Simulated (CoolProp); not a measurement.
Isopentane at 363.01 K and 7.04 MPa flows at 9.2 m/s in a round tube of 10 mm bore and 0.25 µm roughness, fully developed (64/Re and Nu = 3.66 if laminar; Colebrook and Gnielinski if turbulent). Each further row changes one setting.

Computed with CoolProp (reference Helmholtz-energy equation of state, Lemmon 2006). It is a short technical equation, of lower accuracy than the large ones.

| case | Reynolds number | Darcy friction factor | pressure drop (Pa/m) | heat-transfer coefficient (W/(m² K)) | mass flow (kg/h) |
|---|---|---|---|---|---|
| as stated | 412000 | 0.0139 | 33000 | 13400 | 1450 |
| velocity 18.4 m/s | 824000 | 0.0125 | 118000 | 24600 | 2910 |
| diameter 20 mm | 824000 | 0.0123 | 14500 | 12100 | 5810 |

Viscosity comes from a separate model (Chung 1988), a generic estimate that can be far off for the liquid and wasn't checked against measurements. Thermal conductivity comes from a separate model (Vassiliou 2015).
